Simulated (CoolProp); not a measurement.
A single-stage vapour-compression cycle with isopentane: evaporating at 294.15 K (dew point), condensing at 338.15 K (bubble point), superheat 5 K, subcooling 2 K, compressor efficiency 0.75, no pressure losses. Each further row changes one setting.

Values from CoolProp's reference Helmholtz-energy equation of state, Lemmon 2006. It is a short technical equation, of lower accuracy than the large ones.

```json
[
 {"case": "as stated", "cooling COP": "4.16", "pressure ratio": "3.93", "discharge temperature (K)": "339.4", "refrigerating effect (kJ/kg)": "257", "volumetric capacity (kJ/m³)": "615"},
 {"case": "evaporating temperature 299.15 K", "cooling COP": "4.89", "pressure ratio": "3.29", "discharge temperature (K)": "339.4", "refrigerating effect (kJ/kg)": "265", "volumetric capacity (kJ/m³)": "749"},
 {"case": "condensing temperature 333.15 K", "cooling COP": "4.84", "pressure ratio": "3.43", "discharge temperature (K)": "335.3", "refrigerating effect (kJ/kg)": "270", "volumetric capacity (kJ/m³)": "645"},
 {"case": "subcooling 7 K", "cooling COP": "[?]", "pressure ratio": "3.93", "discharge temperature (K)": "339.4", "refrigerating effect (kJ/kg)": "270", "volumetric capacity (kJ/m³)": "645"},
 {"case": "superheat 15 K", "cooling COP": "[?]", "pressure ratio": "3.93", "discharge temperature (K)": "349.4", "refrigerating effect (kJ/kg)": "[?]", "volumetric capacity (kJ/m³)": "632"},
 {"case": "compressor efficiency 0.65", "cooling COP": "3.60", "pressure ratio": "3.93", "discharge temperature (K)": "344.2", "refrigerating effect (kJ/kg)": "257", "volumetric capacity (kJ/m³)": "615"}
]
```

**Question.** Some entries are withheld; supply them.

**Answer.** 
- subcooling 7 K, cooling COP: 4.36
- superheat 15 K, cooling COP: 4.26
- superheat 15 K, refrigerating effect (kJ/kg): 274
